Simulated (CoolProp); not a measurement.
The fluid at 513.15 K and 5.73 MPa (stagnation) flows isentropically through a choked orifice. The same conditions are run with several fluids, on thermodynamics alone (safety and materials aside).

Computed with CoolProp (reference Helmholtz-energy equation of state of each fluid (1-butene: Lemmon 2005; diethyl ether: Thol 2014; propane: Lemmon 2009; sulfur hexafluoride: Guder 2009; trans-2-butene: Lemmon 2005)).

```csv
fluid,throat to inlet pressure ratio,mass flux (kg/(m² s)),throat temperature (K)
1-butene,0.623,14300,489.5
diethyl ether,0.683,18500,491.0
propane,0.603,12200,488.8
sulfur hexafluoride,0.596,21500,492.8
trans-2-butene,0.627,14500,488.8
```
